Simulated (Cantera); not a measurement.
Input (Python, Cantera) and output of one run.

```python
import numpy as np
import cantera as ct

gas_names = """
    O2 SO2
""".split()
cond_names = """
    Fe(a) FeO(s) FeS(c) FeSO4(s) FeS2(s) Fe2O3(s) Fe2S3O12(s) Fe3O4(s)
""".split()


def load(file, names, dense=False):
    # The tables refer to 1 bar. Condensed volumes are neglected.
    table = {s.name: s for s in ct.Species.list_from_file(file)}
    out = []
    for n in names:
        d = dict(table[n].input_data)
        d["thermo"] = dict(d["thermo"], **{"reference-pressure": 1e5})
        if dense:
            d["equation-of-state"] = {"model": "constant-volume", "density": "1e6 g/cm^3"}
        out.append(ct.Species.from_dict(d))
    return out


species = {s.name: s for s in load("nasa_gas.yaml", gas_names) + load("nasa_condensed.yaml", cond_names)}
T = 950
g = {n: (s.thermo.h(T) - T * s.thermo.s(T)) / (ct.gas_constant * T * np.log(10)) for n, s in species.items()}
valid = cond_names  # the entries whose range holds T


def stable(la, lb):
    # potentials (over RT ln 10) of the two non-metals from log10 p(O2) and log10 p(SO2) in bar
    mu = {}
    mu["O"] = (g["O2"] + la) / 2
    mu["S"] = (g["SO2"] + lb - 2 * mu["O"]) / 1
    cost = {}
    for n in valid:
        c = species[n].composition
        cost[n] = (g[n] - sum(c.get(e, 0) * m for e, m in mu.items())) / c["Fe"]
    return min(cost, key=cost.get)


results = []
for lb in [0, -1.2, -2.3, -3.5, -4.6, -5.8, -6.9, -8.1, -9.2, -10.4, -11.5, -12.7, -13.8, -15]:
    row = [stable(la, lb) for la in [-37, -34.9, -32.9, -30.8, -28.8, -26.7, -24.7, -22.6, -20.6, -18.5, -16.4, -14.4, -12.3, -10.3, -8.2, -6.2, -4.1, -2.1, 0]]
    results.append(row)
    print(f"{lb:6.1f}  " + " ".join(f"{valid.index(n):x}" for n in row))
print("key: " + ", ".join(f"{i:x} {n}" for i, n in enumerate(valid)))
```

It prints:

```
   0.0  4 4 4 4 4 4 4 4 4 4 4 7 7 5 5 5 5 6 6
  -1.2  4 4 4 4 4 4 4 4 4 4 2 7 7 5 5 5 5 5 6
  -2.3  4 4 4 4 4 4 4 4 4 4 7 7 7 5 5 5 5 5 5
  -3.5  4 4 4 4 4 4 4 4 4 2 7 7 7 5 5 5 5 5 5
  -4.6  4 4 4 4 4 4 4 4 4 2 7 7 7 5 5 5 5 5 5
  -5.8  4 4 4 4 4 4 4 4 2 7 7 7 7 5 5 5 5 5 5
  -6.9  4 4 4 4 4 4 4 4 2 7 7 7 7 5 5 5 5 5 5
  -8.1  4 4 4 4 4 4 4 2 2 7 7 7 7 5 5 5 5 5 5
  -9.2  4 4 4 4 4 4 2 2 1 7 7 7 7 5 5 5 5 5 5
 -10.4  4 4 4 4 4 4 2 2 1 7 7 7 7 5 5 5 5 5 5
 -11.5  4 4 4 4 4 2 2 2 1 7 7 7 7 5 5 5 5 5 5
 -12.7  4 4 4 4 4 2 2 1 1 7 7 7 7 5 5 5 5 5 5
 -13.8  4 4 4 4 2 2 2 1 1 7 7 7 7 5 5 5 5 5 5
 -15.0  4 4 4 4 2 2 0 1 1 7 7 7 7 5 5 5 5 5 5
key: 0 Fe(a), 1 FeO(s), 2 FeS(c), 3 FeSO4(s), 4 FeS2(s), 5 Fe2O3(s), 6 Fe2S3O12(s), 7 Fe3O4(s)
```

Source: NASA polynomial tables (part measured, part estimated), evaluated in Cantera. FeO, FeS: taken at fixed stoichiometry. Part of the grid cannot be reached: there another gas would pass 10 bar, or a non-metal would condense.
